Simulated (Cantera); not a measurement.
What does this Cantera script print?

```python
import numpy as np
import cantera as ct

gas_names = """
    O2 H2O
""".split()
cond_names = """
    Cu(cr) CuO(s) CuO2H2(s) Cu2O(s)
""".split()


# ... load() reads the species with a 1 bar reference pressure and builds the phases ...
species = {s.name: s for s in load("nasa_gas.yaml", gas_names) + load("nasa_condensed.yaml", cond_names)}
T = 1250
g = {n: (s.thermo.h(T) - T * s.thermo.s(T)) / (ct.gas_constant * T * np.log(10)) for n, s in species.items()}
valid = cond_names  # the entries whose range holds T


def stable(la, lb):
    # potentials (over RT ln 10) of the two non-metals from log10 p(O2) and log10 p(H2O) in bar
    mu = {}
    mu["O"] = (g["O2"] + la) / 2
    mu["H"] = (g["H2O"] + lb - 1 * mu["O"]) / 2
    cost = {}
    for n in valid:
        c = species[n].composition
        cost[n] = (g[n] - sum(c.get(e, 0) * m for e, m in mu.items())) / c["Cu"]
    return min(cost, key=cost.get)


results = []
for lb in [1, -0.1, -1.2, -2.3, -3.4, -4.5, -5.5, -6.6, -7.7, -8.8, -9.9, -11]:
    row = [stable(la, lb) for la in [-14, -13.4, -12.8, -12.2, -11.6, -11, -10.3, -9.7, -9.1, -8.5, -7.9, -7.3, -6.7, -6.1, -5.5, -4.9, -4.3, -3.7, -3, -2.4, -1.8, -1.2, -0.6, 0]]
    results.append(row)
    print(f"{lb:6.1f}  " + " ".join(f"{valid.index(n):x}" for n in row))
print("key: " + ", ".join(f"{i:x} {n}" for i, n in enumerate(valid)))
```

It prints:

```
   1.0  0 0 0 0 0 0 0 0 0 0 0 0 0 3 3 3 3 3 3 3 3 3 1 1
  -0.1  0 0 0 0 0 0 0 0 0 0 0 0 0 3 3 3 3 3 3 3 3 3 1 1
  -1.2  0 0 0 0 0 0 0 0 0 0 0 0 0 3 3 3 3 3 3 3 3 3 1 1
  -2.3  0 0 0 0 0 0 0 0 0 0 0 0 0 3 3 3 3 3 3 3 3 3 1 1
  -3.4  0 0 0 0 0 0 0 0 0 0 0 0 0 3 3 3 3 3 3 3 3 3 1 1
  -4.5  0 0 0 0 0 0 0 0 0 0 0 0 0 3 3 3 3 3 3 3 3 3 1 1
  -5.5  0 0 0 0 0 0 0 0 0 0 0 0 0 3 3 3 3 3 3 3 3 3 1 1
  -6.6  0 0 0 0 0 0 0 0 0 0 0 0 0 3 3 3 3 3 3 3 3 3 1 1
  -7.7  0 0 0 0 0 0 0 0 0 0 0 0 0 3 3 3 3 3 3 3 3 3 1 1
  -8.8  0 0 0 0 0 0 0 0 0 0 0 0 0 3 3 3 3 3 3 3 3 3 1 1
  -9.9  0 0 0 0 0 0 0 0 0 0 0 0 0 3 3 3 3 3 3 3 3 3 1 1
 -11.0  0 0 0 0 0 0 0 0 0 0 0 0 0 3 3 3 3 3 3 3 3 3 1 1
key: 0 Cu(cr), 1 CuO(s), 2 CuO2H2(s), 3 Cu2O(s)
```

Standard-state values (1 bar) from the NASA 1993 polynomials, evaluated with Cantera.
